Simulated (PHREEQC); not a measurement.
PHREEQC input (ion-association model, phreeqc.dat):

```
SOLUTION 1
  temp 85
  units mol/kgw
  pH 7 charge
  N(5) 0.02
  Cl 0.192
  Al 0.064
  S(6) 0.011
  Mn(2) 0.011
END
```

Output (species under 1e-08 mol/kgw left out):

```
Initial solution 1.

-----------------------------Solution composition------------------------------

	Elements           Molality       Moles

	Al                6.400e-02   6.400e-02
	Cl                1.920e-01   1.920e-01
	Mn(2)             1.100e-02   1.100e-02
	N(5)              2.000e-02   2.000e-02
	S(6)              1.100e-02   1.100e-02

----------------------------Description of solution----------------------------

                                       pH  =   1.855      Charge balance
                                       pe  =   4.000
    Specific Conductance (µS/cm,  85°C)  = 54004
                        Density (g/cm³)  =   0.97824
                               Volume (L)  =   1.03396
                        Activity of water  =   0.995
                 Ionic strength (mol/kgw)  =   3.920e-01
                       Mass of water (kg)  =   1.000e+00
                 Total alkalinity (eq/kg)  =  -2.000e-02
                       Temperature (°C)  =  85.00
                  Electrical balance (eq)  =   1.800e-14
 Percent error, 100*(Cat-|An|)/(Cat+|An|)  =   0.00
                               Iterations  =  13
                                  Total H  = 1.110334e+02
                                  Total O  = 5.561068e+01

----------------------------Distribution of species----------------------------

                                               Log       Log       Log    mole V
   Species          Molality    Activity  Molality  Activity     Gamma  cm³/mol

   H+              1.858e-02   1.395e-02    -1.731    -1.855    -0.124      0.00
   H2O             5.551e+01   9.948e-01     1.744    -0.002     0.000     18.60
Al            6.400e-02
   Al+3            5.564e-02   4.232e-03    -1.255    -2.373    -1.119    -44.39
   AlSO4+          7.777e-03   5.079e-03    -2.109    -2.294    -0.185     (0)
   AlOH+2          4.577e-04   9.689e-05    -3.339    -4.014    -0.674    -28.94
   AlHSO4+2        6.464e-05   1.557e-05    -4.189    -4.808    -0.618     (0)
   Al(SO4)2-       6.159e-05   4.022e-05    -4.211    -4.396    -0.185     (0)
   Al(OH)2+        3.235e-06   2.194e-06    -5.490    -5.659    -0.169     (0)
Cl            1.920e-01
   Cl-             1.903e-01   1.207e-01    -0.721    -0.918    -0.198     18.05
   MnCl+           1.566e-03   1.045e-03    -2.805    -2.981    -0.176      0.95
   MnCl2           5.032e-05   5.508e-05    -4.298    -4.259     0.039     46.29
   MnCl3-          2.743e-06   1.831e-06    -5.562    -5.737    -0.176     42.35
Mn(2)         1.100e-02
   Mn+2            9.202e-03   2.125e-03    -2.036    -2.673    -0.637    -17.68
   MnCl+           1.566e-03   1.045e-03    -2.805    -2.981    -0.176      0.95
   MnSO4           1.778e-04   1.946e-04    -3.750    -3.711     0.039      8.27
   MnCl2           5.032e-05   5.508e-05    -4.298    -4.259     0.039     46.29
   MnCl3-          2.743e-06   1.831e-06    -5.562    -5.737    -0.176     42.35
   Mn(NO3)2        9.986e-07   1.093e-06    -6.001    -5.961     0.039     31.50
N(5)          2.000e-02
   NO3-            2.000e-02   1.202e-02    -1.699    -1.920    -0.221     32.96
   Mn(NO3)2        9.986e-07   1.093e-06    -6.001    -5.961     0.039     31.50
S(6)          1.100e-02
   AlSO4+          7.777e-03   5.079e-03    -2.109    -2.294    -0.185     (0)
   HSO4-           1.820e-03   1.275e-03    -2.740    -2.894    -0.155     42.11
   SO4-2           1.037e-03   1.986e-04    -2.984    -3.702    -0.718     18.56
   MnSO4           1.778e-04   1.946e-04    -3.750    -3.711     0.039      8.27
   AlHSO4+2        6.464e-05   1.557e-05    -4.189    -4.808    -0.618     (0)
   Al(SO4)2-       6.159e-05   4.022e-05    -4.211    -4.396    -0.185     (0)

------------------------------Saturation indices-------------------------------

  Phase               SI** log IAP   log K(358 K,   1 atm)

  Al(OH)3(a)       -4.36      3.19    7.55  Al(OH)3
  Gibbsite         -2.12      3.19    5.31  Al(OH)3
  H2(g)           -11.95    -15.08   -3.12  H2
  H2O(g)           -0.25     -0.00    0.25  H2O
  Hausmannite     -33.86     14.82   48.67  Mn3O4
  Manganite       -18.45      6.89   25.34  MnOOH
  O2(g)           -43.00    -46.11   -3.11  O2
  Pyrochroite     -14.17      1.03   15.20  Mn(OH)2
  Pyrolusite      -20.64     12.74   33.38  MnO2:H2O

**For a gas, SI = log10(fugacity). Fugacity = pressure * phi / 1 atm.
  For ideal gases, phi = 1.
```

This is a speciation only: nothing precipitates in the calculation. At this temperature some constants are extrapolated from 25 °C, and those without enthalpy data are left unchanged. Rows of some solids may be left out of the saturation table. The pe isn't typed and stays at its default of 4, so the indices of metals, sulfur and redox gases mean little. The printed conductance leaves out ions that have no diffusion coefficient in the database. Solids whose constants lack an enthalpy keep their 25 °C log K in the table.
